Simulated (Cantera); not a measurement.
## Gas activation for diamond growth

An isothermal, constant-pressure homogeneous reactor starts with CH4 : H2 : CO2 = 0.017 : 1 : 0.0075 (molar parts), at 1400 K and 0.0148 atm.

Detailed kinetics in Cantera: GRI-Mech 3.0 (53 species, 325 reactions). GRI-Mech 3.0 stops at C3 and has no aromatics, soot or wall deposition, so with more carbon than oxygen in the feed, carbon stays in small species such as C2H2 where larger ones or solid carbon would form. Radical loss at walls, strong at low pressure, is not modelled.

```csv
t (s),x CH4,x H2,x CO2,x C2H,x CH2CO,x CH2,x H2O2
9.00e-6,0.0166,0.976,0.00732,<1e-12,<1e-12,<1e-12,<1e-12
6.17e-5,0.0166,0.976,0.00732,<1e-12,<1e-12,<1e-12,<1e-12
0.000423,0.0166,0.976,0.00732,<1e-12,<1e-12,<1e-12,<1e-12
0.00290,0.0166,0.976,0.00732,<1e-12,<1e-12,<1e-12,<1e-12
0.0198,0.0166,0.976,0.00732,<1e-12,<1e-12,<1e-12,<1e-12
0.136,0.0166,0.976,0.00732,<1e-12,<1e-12,3.23e-12,<1e-12
0.932,0.0166,0.976,0.00717,<1e-12,1.47e-11,1.14e-10,<1e-12
6.39,0.0165,0.974,0.00514,1.41e-12,3.35e-10,2.90e-10,<1e-12
43.8,0.0158,0.970,0.000478,1.26e-11,1.82e-9,2.83e-10,<1e-12
300,0.0123,0.971,2.50e-5,7.36e-11,6.34e-9,2.35e-10,<1e-12
```
x: mole fraction; the columns are a selection and need not sum to one.

Equilibrium at this temperature and pressure: CH4 0.00227, H2 0.980, CO2 1.41e-10, C2H 1.31e-10, CH2CO 2.64e-10, CH2 5.34e-11, H2O2 <1e-12 (gas phase only).
